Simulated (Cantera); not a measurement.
A closed system holds: 1 mol acetone, 0.21 mol H2O, 6 mol H2, equilibrated at 750 K and 4.60 mbar.

Cantera equilibrium calculation (NASA polynomials, part measured and part estimated; ideal gas, pure solids and liquids). The feed counts by its element totals alone. Kinetics and transport are ignored.

```json
[
 {"species": "H", "before": "<1e-9", "after": "0.548"},
 {"species": "H2", "before": "0.879", "after": "0.354"},
 {"species": "CO", "before": "0.0705", "after": "0.0838"},
 {"species": "H2O", "before": "0.0259", "after": "2.00e-9"},
 {"species": "CO2", "before": "0.0127", "after": "<1e-9"},
 {"species": "CH4", "before": "0.0114", "after": "6.23e-8"},
 {"species": "C2H2 (acetylene)", "before": "<1e-9", "after": "0.00913"},
 {"species": "C3", "before": "<1e-9", "after": "0.00266"},
 {"species": "C2H", "before": "<1e-9", "after": "0.00157"},
 {"species": "C", "before": "<1e-9", "after": "0.000617"},
 {"species": "C2", "before": "<1e-9", "after": "0.000256"},
 {"species": "C4H2", "before": "<1e-9", "after": "9.79e-5"},
 {"species": "C(graphite), mol", "before": "2.06", "after": "1.34"}
]
```
Gas species are given as mole fractions.

Q: Name the change that produced these shifts.
A. pressure from 4.60 mbar to 0.100 bar
B. pressure from 4.60 mbar to 14.0 bar
C. temperature from 750 K to 2725 K
D. pressure from 4.60 mbar to 0.610 bar

A: C, temperature from 750 K to 2725 K
